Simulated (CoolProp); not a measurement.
A single-stage vapour-compression cycle with the fluid: evaporating at 228.15 K (dew point), condensing at 292.15 K (bubble point), superheat 5 K, subcooling 8 K, compressor efficiency 0.9, no pressure losses. The same conditions are run with several fluids, on thermodynamics alone (safety and materials aside).

Model: reference Helmholtz-energy equation of state of each fluid (R236FA: Pan 2012; 1-butene: Lemmon 2005; R1234yf: Lemmon 2022; sulfur dioxide: Gao 2016; propane: Lemmon 2009; R143a: Lemmon and Jacobsen 2000), in CoolProp.

```tsv
fluid	cooling COP	pressure ratio	discharge temperature (K)	refrigerating effect (kJ/kg)	volumetric capacity (kJ/m³)
R236FA	2.52	20.7	299.2	118	99.9
1-butene	2.67	14.9	320.0	[?]	152
R1234yf	2.48	11.9	302.8	122	358
sulfur dioxide	2.49	[?]	450.8	[?]	[?]
propane	[?]	9.15	319.1	302	631
R143a	2.46	9.56	[?]	[?]	765
```

### Question
What belongs in the gaps?

### Answer

- 1-butene, refrigerating effect (kJ/kg): 314
- sulfur dioxide, pressure ratio: 20.1
- sulfur dioxide, refrigerating effect (kJ/kg): 346
- sulfur dioxide, volumetric capacity (kJ/m³): 183
- propane, cooling COP: 2.57
- R143a, discharge temperature (K): 317.3
- R143a, refrigerating effect (kJ/kg): 149
